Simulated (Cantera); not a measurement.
Input (Python, Cantera) and output of one run.

```python
import numpy as np
import cantera as ct

gas_names = [...]  # 93 gases of nasa_gas.yaml made of C, H, N, Ti
cond_names = """
    C(gr) C6H6(L) C7H8(L) C8H18(L),n-octa Ti(a) Ti(b) Ti(L) TiC(s) TiC(L) TiN(s) TiN(L)
""".split()


# ... load() reads the species with a 1 bar reference pressure and builds the phases ...
atoms = {
    'Ti(NMe2)4': {'Ti': 1, 'C': 8, 'H': 24, 'N': 4},
    'NH3': {'N': 1, 'H': 3},
    'N2': {'N': 2},
}
top_T = {'C(gr)': 4500}  # K; cautious upper limits of use, not melting points


# ... equilibrate(T, P, feed) seeds the gas with the atoms and calls Mixture.equilibrate('TP', solver="vcs", rtol=1e-11, max_steps=5000) ...
results = []
feed = {'Ti(NMe2)4': 1, 'NH3': 9.3, 'N2': 11}  # mol
T = 1950  # K
P = 3200  # Pa
mix = equilibrate(T, P, feed)
results.append((T, P, feed, dict(zip(mix.species_names, mix.species_moles))))
print(gas.report(threshold=1e-05))
for i in range(1, mix.n_phases):
    print(f"{mix.phase(i).name:16s} {mix.phase_moles(i):12.5e} mol")
```

Output:

```
       temperature   1950 K
          pressure   3200 Pa
           density   0.0024852 kg/m^3
  mean mol. weight   12.591 kg/kmol
   phase of matter   gas

                          1 kg             1 kmol
                     ---------------   ---------------
          enthalpy        4.3374e+06        5.4613e+07  J
   internal energy        3.0497e+06          3.84e+07  J
           entropy             19723        2.4834e+05  J/K
    Gibbs function       -3.4123e+07       -4.2965e+08  J
 heat capacity c_p            2770.2             34881  J/K
 heat capacity c_v            2109.9             26566  J/K

                      mass frac. Y      mole frac. X     chem. pot. / RT
                     ---------------   ---------------   ---------------
    C2H2,acetylene         0.0006644        0.00032129           -28.796
                 H        0.00039333         0.0049132           -11.687
               HCN          0.012553         0.0058482           -30.004
               HNC        0.00064994         0.0003028           -30.004
                H2          0.094122           0.58786           -23.373
                N2           0.89161           0.40075           -31.212
     [  +87 minor]        1.2845e-05        8.1964e-06

C(gr)             6.70269e+00 mol
Ti(L)             0.00000e+00 mol
TiC(s)            1.00000e+00 mol
TiN(s)            0.00000e+00 mol
```

These are equilibrium values from Cantera (NASA tables, ideal gas, pure condensed phases), not measurements of a reactor. The feed counts by its element totals alone. TiC: taken at fixed stoichiometry.
